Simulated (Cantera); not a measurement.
A perfectly stirred reactor is fed with C2H4 : O2 : N2 = 1 : 4.17 : 50 (molar parts), equivalence ratio 0.72, at 0.310 bar; it is adiabatic with a 500 K inlet, and is followed from long to short residence time, starting on the burning branch (τ in s: 0.048, 0.027, 0.015, 0.0086, 0.0048, 0.0027, 0.0015, 0.00087, 0.00049, 0.00028, 0.00016, 8.8e-05, 5e-05).

Cantera simulation using GRI-Mech 3.0 (53 species, 325 reactions); the numbers are that mechanism's predictions, not measurements. GRI-Mech 3.0 was tuned for natural gas; its chemistry of ethylene as a main component is partial and can be far from experiment.

Q: Predict: blow-out, bracketed by the residence times tried; x(C2H4) at τ = 48.0 ms; x(O2) at τ = 48.0 ms; x(H2O2) at τ = 48.0 ms; x(CO2) at τ = 48.0 ms; x(CH2) at τ = 48.0 ms; x(C2H4) at τ = 1.50 ms; x(O2) at τ = 1.50 ms.

A: 
```
Item                                                                           Value
------------------------------------------------  ----------------------------------
blow-out, bracketed by the residence times tried  burning at 15.0 ms, out at 8.60 ms
x(C2H4) at τ = 48.0 ms                                                       4.28e-5
x(O2) at τ = 48.0 ms                                                          0.0228
x(H2O2) at τ = 48.0 ms                                                       3.96e-7
x(CO2) at τ = 48.0 ms                                                         0.0333
x(CH2) at τ = 48.0 ms                                                        1.30e-7
x(C2H4) at τ = 1.50 ms                                                        0.0181
x(O2) at τ = 1.50 ms                                                          0.0756
```
